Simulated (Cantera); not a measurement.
**Counterflow diffusion flame**

A counterflow diffusion flame at 130000 Pa, nozzles 20 mm apart: fuel side C2H4 = 1 (molar parts) at 600 K, oxidiser side O2 : N2 = 0.26 : 0.74 (molar parts) at 775 K, fuel mass flux 0.92 times the oxidiser's; mixture-averaged transport, no radiation.

Computed with Cantera and GRI-Mech 3.0 (53 species, 325 reactions). GRI-Mech 3.0 was tuned for natural gas; its chemistry of ethylene as a main component is partial and can be far from experiment. GRI-Mech 3.0 has no aromatics or soot, which form on the fuel side of real flames. The maximum strain rate includes the flame's own expansion and is several times the mean.

```tsv
oxidiser flux (kg/m²/s)	max strain (1/s)	mean strain (1/s)	T max (K)	peak x OH	peak x H	peak x NO	peak x CO	peak x C2H2
0.33	266	48.9	2582	0.0174	0.00824	0.00165	0.169	0.116
0.43	341	63.7	2565	0.0174	0.00847	0.00140	0.166	0.117
0.56	438	83.0	2547	0.0174	0.00867	0.00121	0.162	0.117
0.74	571	110	2531	0.0173	0.00893	0.00108	0.158	0.117
0.97	738	144	2518	0.0173	0.00923	0.000979	0.155	0.116
1.3	975	193	2506	0.0173	0.00958	0.000894	0.152	0.116
1.7	1260	252	2497	0.0173	0.00997	0.000834	0.149	0.116
2.2	1610	326	2485	0.0172	0.0103	0.000776	0.147	0.116
2.9	2090	430	2472	0.0170	0.0106	0.000716	0.144	0.115
```
x: mole fraction; the columns are a selection and need not sum to one.
